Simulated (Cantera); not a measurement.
A Cantera script and what it prints.

```python
import numpy as np
import cantera as ct

gas_names = """
    C CCL CCL2 CCL3 CCL4 CH CHCL CHCL3 CH2 CH2CL2 CH3 CH3CL CH4 C2 C2CL2 C2CL4 C2CL6 C2H C2HCL
    C2H2,acetylene C2H2,vinylidene C2H3,vinyl C2H4 C2H5 C2H6 C3 C3H3,propargyl C3H4,allene C3H4,propyne
    C3H4,cyclo- C3H5,allyl C3H6,propylene C3H6,cyclo- C3H7,n-propyl C3H7,i-propyl C3H8 C4 C4H2
    C4H4,1,3-cyclo- C4H6,butadiene C4H6,2-butyne C4H6,cyclo- C4H8,1-butene C4H8,cis2-buten
    C4H8,tr2-butene C4H8,isobutene C4H8,cyclo- C4H9,n-butyl C4H9,i-butyl C4H9,s-butyl C4H9,t-butyl
    C4H10,isobutane C4H10,n-butane C5 C5H6,1,3cyclo- C5H8,cyclo- C5H10,1-pentene C5H10,cyclo-
    C5H11,pentyl C5H11,t-pentyl C5H12,n-pentane C5H12,i-pentane CH3C(CH3)2CH3 C6H2 C6H5,phenyl C6H6
    C6H10,cyclo- C6H12,1-hexene C6H12,cyclo- C6H13,n-hexyl C7H7,benzyl C7H8 C7H14,1-heptene
    C7H15,n-heptyl C7H16,n-heptane C8H8,styrene C8H10,ethylbenz C8H16,1-octene C8H17,n-octyl
    C8H18,isooctane C8H18,n-octane C9H19,n-nonyl C10H8,naphthale C10H21,n-decyl C12H9,o-bipheny
    C12H10,bipheny CL CL2 H HCL H2 Si SiC SiC2 SiC4H12 SiCL SiCL2 SiCL3 SiCL4 SiH SiHCL3 SiH2 SiH2CL2
    SiH3 SiH3CL SiH4 Si2 Si2C Si3
""".split()
cond_names = """
    C(gr) C6H6(L) C7H8(L) C8H18(L),n-octa Si(cr) Si(L) SiC(b)
""".split()


def load(file, names, dense=False):
    # The tables refer to 1 bar. Condensed volumes are neglected.
    table = {s.name: s for s in ct.Species.list_from_file(file)}
    out = []
    for n in names:
        d = dict(table[n].input_data)
        d["thermo"] = dict(d["thermo"], **{"reference-pressure": 1e5})
        if dense:
            d["equation-of-state"] = {"model": "constant-volume", "density": "1e6 g/cm^3"}
        out.append(ct.Species.from_dict(d))
    return out


gas = ct.Solution(thermo="ideal-gas", species=load("nasa_gas.yaml", gas_names))
cond = {s.name: ct.Solution(thermo="fixed-stoichiometry", species=[s], name=s.name)
        for s in load("nasa_condensed.yaml", cond_names, dense=True)}
atoms = {
    'SiHCl3': {'Si': 1, 'H': 1, 'CL': 3},
    'CH4': {'C': 1, 'H': 4},
    'H2': {'H': 2},
}
top_T = {'C(gr)': 4500, 'SiC(b)': 3050}  # K; cautious upper limits of use, not melting points


def equilibrate(T, P, feed):
    n = {}
    for name, mol in feed.items():
        for a, k in atoms[name].items():
            n[a] = n.get(a, 0.0) + k * mol
    gas.TPX = T, P, n
    mass = sum(n.values()) * gas.mean_molecular_weight
    gas.equilibrate("TP")
    valid = [c for c in cond.values() if c.min_temp <= T <= top_T.get(c.name, c.max_temp)]
    mix = ct.Mixture([(gas, mass / gas.mean_molecular_weight)] + [(c, 0.0) for c in valid])
    mix.T, mix.P = T, P
    mix.equilibrate("TP", solver="vcs", rtol=1e-11, max_steps=5000)
    return mix


results = []
feed = {'SiHCl3': 1, 'CH4': 0.038, 'H2': 270}  # mol
P = 1200  # Pa
for T in [1448, 1498, 1548, 1598, 1648, 1698, 1748, 1798]:
    mix = equilibrate(T, P, feed)
    results.append((T, P, feed, dict(zip(mix.species_names, mix.species_moles))))

top = {s: max(r[3][s] / sum(r[3][g] for g in gas_names) for r in results) for s in gas_names}
cols = sorted((s for s in top if top[s] > 1e-06), key=lambda s: -top[s])[:5]
seen = [c for c in cond_names if any(r[3].get(c, 0) > 1e-12 for r in results)]
print("log10 of partial pressures in bar; condensed amounts in mol")
print(f"{'T/K':>10s}" + "".join(f"{s[:9]:>10s}" for s in cols + seen))
for T, P, feed, n in results:
    ng = sum(n[g] for g in gas_names)
    print(f"{T:10.4g}" + "".join(f"{np.log10(max(n[s] / ng * P / 1e5, 1e-99)):10.3f}" for s in cols)
          + "".join(f"{n.get(c, 0):10.4g}" for c in seen))
```

It prints:

```
log10 of partial pressures in bar; condensed amounts in mol
       T/K        H2       HCL         H     SiCL2        Si    Si(cr)     Si(L)    SiC(b)
      1448    -1.926    -3.906    -5.998    -5.398    -8.534    0.8704         0   0.03794
      1498    -1.926    -3.907    -5.728    -5.382    -7.998    0.8667         0   0.03794
      1548    -1.926    -3.908    -5.474    -5.368    -7.498    0.8625         0   0.03794
      1598    -1.926    -3.909    -5.237    -5.355    -7.029     0.857         0   0.03794
      1648    -1.926    -3.910    -5.013    -5.344    -6.589    0.8482         0   0.03792
      1698    -1.926    -3.911    -4.803    -5.340    -6.183         0     0.834   0.03785
      1748    -1.926    -3.909    -4.604    -5.370    -5.837         0    0.8165   0.03766
      1798    -1.927    -3.908    -4.417    -5.398    -5.511         0    0.7757   0.03715
```

Equilibrium computed with Cantera from the NASA thermochemical tables; the gas is ideal and each condensed phase is pure. Mutual solubility and eutectic melting of coexisting phases are not modelled. The tables' values for SiCl are old estimates; treat these amounts as uncertain. Gases not in the tables: Si2H6 and higher silanes.
